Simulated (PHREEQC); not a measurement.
0.1 mol of Celestite (SrSO4) is brought to equilibrium with 1 kg of water holding 0.0028 mol NaOH, with rising amounts of SrCl2, at 25 °C. No CO2 enters from the air. Solids allowed: Celestite, Halite, Mirabilite, Thenardite. Others were left out.

All values are PHREEQC results (Pitzer model, pitzer.dat), not measurements.

### Question
Predict pH, dissolved S (mol/kgw), SO4-2 (mol/kgw) at SrCl2 added (mol) = 0, 0.0417, 0.104, 0.167, 0.229.

### Answer
| SrCl2 added (mol) | pH | dissolved S (mol/kgw) | SO4-2 (mol/kgw) |
|---|---|---|---|
| 0 | 11.41 | 0.000677 | 0.000677 |
| 0.0417 | 11.27 | 8.49e-5 | 8.49e-5 |
| 0.104 | 11.17 | 7.51e-5 | 7.51e-5 |
| 0.167 | 11.10 | 7.16e-5 | 7.16e-5 |
| 0.229 | 11.05 | 6.94e-5 | 6.94e-5 |
